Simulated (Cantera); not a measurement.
What does this Cantera script print?

```python
import numpy as np
import cantera as ct

gas_names = """
    N2 H2
""".split()
cond_names = """
    LiCL(s) LiCL(L) Li3N(s) NH4CL(a) NH4CL(b)
""".split()


# ... load() reads the species with a 1 bar reference pressure and builds the phases ...
species = {s.name: s for s in load("nasa_gas.yaml", gas_names) + load("nasa_condensed.yaml", cond_names)}
# Each term lists the table entries of one substance; the one whose range holds T is used.
reactions = {
    '2 N2(g) + 3 LiCl + 6 H2(g) = Li3N + 3 NH4Cl':
        [(-2, ['N2']), (-3, ['LiCL(s)', 'LiCL(L)']), (-6, ['H2']), (1, ['Li3N(s)']), (3, ['NH4CL(a)', 'NH4CL(b)'])],
}


def pick(names, T):
    return next(species[n] for n in names if species[n].thermo.min_temp <= T <= species[n].thermo.max_temp)


results = []
for label, terms in reactions.items():
    print(label)
    print("     T/K   dH/kJ  dS/(J/K)   dG/kJ   log10 K")
    for T in [448, 473, 498, 523, 548, 573, 598, 623, 648, 673]:
        used = [(nu, pick(names, T)) for nu, names in terms]
        dH = sum(nu * s.thermo.h(T) for nu, s in used) / 1e6
        dS = sum(nu * s.thermo.s(T) for nu, s in used) / 1e3
        dG = dH - T * dS / 1e3
        logK = -dG * 1e6 / (ct.gas_constant * T * np.log(10))
        results.append((label, T, dH, dS, dG, logK, [s.name for _, s in used]))
        print(f"{T:8g} {dH:8.1f} {dS:8.1f} {dG:8.1f} {logK:8.2f}")
```

It prints:

```
2 N2(g) + 3 LiCl + 6 H2(g) = Li3N + 3 NH4Cl
     T/K   dH/kJ  dS/(J/K)   dG/kJ   log10 K
     448    115.9  -1000.3    564.1   -65.77
     473    127.5   -974.9    588.7   -65.01
     498    126.8   -976.6    613.1   -64.30
     523    126.2   -977.7    637.5   -63.67
     548    125.8   -978.3    662.0   -63.10
     573    125.7   -978.5    686.4   -62.57
     598    125.8   -978.4    710.9   -62.09
     623    126.1   -977.9    735.3   -61.65
     648    126.7   -977.0    759.8   -61.24
     673    127.4   -975.9    784.2   -60.86
```

Source: NASA polynomial tables (part measured, part estimated), evaluated in Cantera. Condensed species are held in their standard states even where they would react or evaporate.
